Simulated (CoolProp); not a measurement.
Vapour-liquid equilibrium of R134a (1) + CF3OCH3 (HFE-143m) (2) at 1.55 MPa; x and y are mole fractions of (1).

Computed with CoolProp (multi-fluid Helmholtz-energy mixture model, Tillner-Roth 1994 and Akasaka 2012; pair parameters Bell 2016).

```csv
x,"bubble temperature, mixture model (K)","bubble temperature, Raoult's law (K)","y, mixture model","y, Raoult's law"
0.05,336.2,336.3,[?],0.058
0.2,334.8,335.2,0.221,0.228
0.35,[?],334.1,[?],0.388
0.5,332.5,333.0,0.526,0.541
0.65,[?],332.0,0.672,0.686
0.8,330.7,331.0,0.814,0.825
0.95,330.0,330.0,0.954,0.957
```

### Question
What belongs in the gaps?

### Answer

- 0.05, y, mixture model: 0.057
- 0.35, bubble temperature, mixture model (K): 333.6
- 0.35, y, mixture model: 0.377
- 0.65, bubble temperature, mixture model (K): 331.6

The largest gap from Raoult's law is -0.5 K in bubble temperature, at x = 0.5. No azeotrope shows between x = 0.05 and 0.95.

The pair parameters rest on a limited set of measurements; away from them the model extrapolates.
